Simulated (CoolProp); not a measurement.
The fluid at 307.74 K and 0.364 MPa flows at 0.066 m/s in a round tube of 1 mm bore and 0.25 µm roughness, fully developed (64/Re and Nu = 3.66 if laminar; Colebrook and Gnielinski if turbulent). The same conditions are run with several fluids, on thermodynamics alone (safety and materials aside).

The numbers come from the reference Helmholtz-energy equation of state of each fluid (R1234ze(E): Thol 2016; CHF3 (R23): Penoncello 2003; R1234yf: Lemmon 2022; ethane: Bücker 2006; oxygen: Schmidt 1985) in CoolProp.

```json
[
 {"fluid": "R1234ze(E)", "Reynolds number": "91.0", "Darcy friction factor": "[?]", "pressure drop (Pa/m)": "27.0", "heat-transfer coefficient (W/(m² K))": "52.9", "mass flow (kg/h)": "0.00329"},
 {"fluid": "CHF3 (R23)", "Reynolds number": "43.9", "Darcy friction factor": "1.46", "pressure drop (Pa/m)": "32.5", "heat-transfer coefficient (W/(m² K))": "53.1", "mass flow (kg/h)": "[?]"},
 {"fluid": "R1234yf", "Reynolds number": "90.2", "Darcy friction factor": "0.709", "pressure drop (Pa/m)": "27.1", "heat-transfer coefficient (W/(m² K))": "[?]", "mass flow (kg/h)": "0.00327"},
 {"fluid": "ethane", "Reynolds number": "29.9", "Darcy friction factor": "2.14", "pressure drop (Pa/m)": "20.5", "heat-transfer coefficient (W/(m² K))": "[?]", "mass flow (kg/h)": "0.000819"},
 {"fluid": "oxygen", "Reynolds number": "14.2", "Darcy friction factor": "[?]", "pressure drop (Pa/m)": "44.6", "heat-transfer coefficient (W/(m² K))": "99.6", "mass flow (kg/h)": "0.000851"}
]
```

Task: Some entries are withheld; supply them.

Result: 
- R1234ze(E), Darcy friction factor: 0.703
- CHF3 (R23), mass flow (kg/h): 0.00191
- R1234yf, heat-transfer coefficient (W/(m² K)): 53.4
- ethane, heat-transfer coefficient (W/(m² K)): 82.2
- oxygen, Darcy friction factor: 4.49

Above 300 K oxygen's equation is extrapolated.

Transport values come from each fluid's own correlations; those of R1234ze(E), R1234yf are estimates that may be off by 10 % or more.
